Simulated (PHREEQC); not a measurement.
PHREEQC input (ion-association model, wateq4f.dat):

```
SOLUTION 1
  temp 20
  units mol/kgw
  pH 7 charge
  F 0.086
  N(-3) 0.026
END
```

Output (species under 1e-08 mol/kgw left out):

```
Initial solution 1.

-----------------------------Solution composition------------------------------

	Elements           Molality       Moles

	F                 8.600e-02   8.600e-02
	N(-3)             2.600e-02   2.600e-02

----------------------------Description of solution----------------------------

                                       pH  =   2.811      Charge balance
                                       pe  =   4.000
                        Activity of water  =   0.998
                 Ionic strength (mol/kgw)  =   2.776e-02
                       Mass of water (kg)  =   1.000e+00
                 Total alkalinity (eq/kg)  =  -6.000e-02
                       Temperature (°C)  =  20.00
                  Electrical balance (eq)  =   1.202e-15
 Percent error, 100*(Cat-|An|)/(Cat+|An|)  =   0.00
                               Iterations  =   8
                                  Total H  = 1.111764e+02
                                  Total O  = 5.550622e+01

----------------------------Distribution of species----------------------------

                                               Log       Log       Log    mole V
   Species          Molality    Activity  Molality  Activity     Gamma  cm³/mol

   H+              1.761e-03   1.546e-03    -2.754    -2.811    -0.057      0.00
   H2O             5.551e+01   9.982e-01     1.744    -0.001     0.000     18.05
F             8.600e-02
   HF              4.290e-02   4.317e-02    -1.368    -1.365     0.003     (0)
   F-              2.396e-02   2.035e-02    -1.621    -1.691    -0.071     (0)
   H2F2            5.768e-03   5.805e-03    -2.239    -2.236     0.003     (0)
   HF2-            3.805e-03   3.233e-03    -2.420    -2.490    -0.071     (0)
N(-3)         2.600e-02
   NH4+            2.600e-02   2.223e-02    -1.585    -1.653    -0.068     (0)

------------------------------Saturation indices-------------------------------

  Phase               SI** log IAP   log K(293 K,   1 atm)

  H2(g)           -13.62    -16.75   -3.13  H2
  H2O(g)           -1.64     -0.00    1.64  H2O
  NH3(g)          -10.11     -8.24    1.87  NH3
  O2(g)           -57.67    -60.52   -2.85  O2

**For a gas, SI = log10(fugacity). Fugacity = pressure * phi / 1 atm.
  For ideal gases, phi = 1.
```

No solid was allowed to form. Species that the database lacks are ignored. wateq4f.dat counts part of the HF as a dimer, H2F2, which phreeqc.dat doesn't know; its constant is uncertain. Rows of some solids may be left out of the saturation table. The pe isn't typed and stays at its default of 4, so the indices of metals, sulfur and redox gases mean little.
